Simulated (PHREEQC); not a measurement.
PHREEQC input (ion-association model, wateq4f.dat):

```
SOLUTION_MASTER_SPECIES
  Amm  AmmH+  0  AmmH  17.031  # ammonia with no redox link, constants of NH4+
SOLUTION_SPECIES
  AmmH+ = AmmH+
    -log_k 0
  AmmH+ = Amm + H+
    -log_k -9.252
    -delta_h 12.48 kcal
    -analytic 0.6322 -0.001225 -2835.76
    -gamma 2.5 0.0
  AmmH+ + SO4-2 = AmmHSO4-
    -log_k 1.11
    -gamma 5.0 0.0
PHASES
  Amm(g)
    Amm = Amm
    -log_k 1.770
    -delta_h -8.170 kcal
EXCHANGE_SPECIES
  AmmH+ + X- = AmmHX
    -log_k 0.6
SOLUTION 1
  temp 25
  units mol/kgw
  pH 7 charge
  F 0.0142
  Amm 0.0059
  Si 0.0012
  B 0.25
SOLUTION 2
  temp 25
  units mol/kgw
  pH 7 charge
  Se(4) 0.018
  Amm 0.016
  Cl 0.001
  Ca 0.0005
END
SELECTED_OUTPUT 1
  -reset false
  -pH true
  -pe true
  -ionic_strength true
  -water true
  -totals Amm B Ca Cl F Se Si Se(-2) Se(4) Se(6)
  -molalities H+ H3BO3 Ca+2 Cl- F- SeO4-2 H4SiO4 H3SiO4- H2SiO4-2 H2BO3-
    CaOH+ O2 OH- CaF+ BF(OH)3- BF2(OH)2- BF3OH- BF4- SiF6-2 HF
    HF2- H2F2 HSe- H2Se SeO3-2 H2SeO3 HSeO3- HSeO4- AmmH+ Amm
  -saturation_indices Fluorite Portlandite SiO2(a) CaSeO3
PRINT
  -reset false
MIX 1
  1 1
  2 0
END
# ... the last block is repeated for the other 10 points of share of solution B
```

Selected output (columns that matter, 11 of 11 rows; share of solution B added in front):

```
share of solution B	pH	mu	Amm	B	Ca	Cl	F	Se	Si	m_H+	si_Fluorite	si_Portlandite	si_SiO2(a)	si_CaSeO3
0	3.6105	0.0061765	0.0059	0.25	0	0	0.0142	0	0.0012	0.00026428	-1000	-1000	-0.209	-1000
0.1	3.5995	0.0073427	0.00691	0.225	5e-05	0.0001	0.01278	0.0018	0.00108	0.00027252	0.1646	-20.061	-0.2549	-6.5931
0.2	3.5903	0.0085079	0.00792	0.2	0.0001	0.0002	0.01136	0.0036	0.00096	0.00027969	0.4372	-19.788	-0.3062	-6.0135
0.3	3.5826	0.0096721	0.00893	0.175	0.00015	0.0003	0.00994	0.0054	0.00084	0.00028592	0.5864	-19.635	-0.3643	-5.681
0.4	3.5762	0.010835	0.0099401	0.15	0.0002	0.0004	0.0085201	0.0072	0.00072	0.00029131	0.6847	-19.531	-0.4312	-5.4486
0.5	3.5711	0.011998	0.01095	0.125	0.00025	0.0005	0.0071001	0.0090001	0.0006	0.00029586	0.7536	-19.452	-0.5103	-5.27
0.6	3.5674	0.01316	0.01196	0.1	0.0003	0.00060001	0.0056801	0.0108	0.00048	0.00029943	0.8009	-19.387	-0.607	-5.1248
0.7	3.5656	0.01432	0.01297	0.075001	0.00035	0.00070001	0.00426	0.0126	0.00036	0.00030162	0.8258	-19.33	-0.7316	-5.0013
0.8	3.5678	0.015478	0.01398	0.050001	0.0004	0.00080001	0.00284	0.0144	0.00024	0.00030102	0.8128	-19.274	-0.9069	-4.8907
0.9	3.583	0.016628	0.01499	0.025	0.00045	0.00090001	0.00142	0.0162	0.00012	0.00029146	0.6623	-19.198	-1.2069	-4.7786
1	3.6576	0.017746	0.016	0	0.0005	0.001	0	0.018	0	0.00024611	-1000	-19.006	-1000	-4.61
```

Along this series the solution becomes supersaturated in solids that the run did not let form, among them Fluorite. SiF6-2 is the database's only silicon fluoride. Real BF4- forms and hydrolyses slowly; the run takes it at equilibrium.
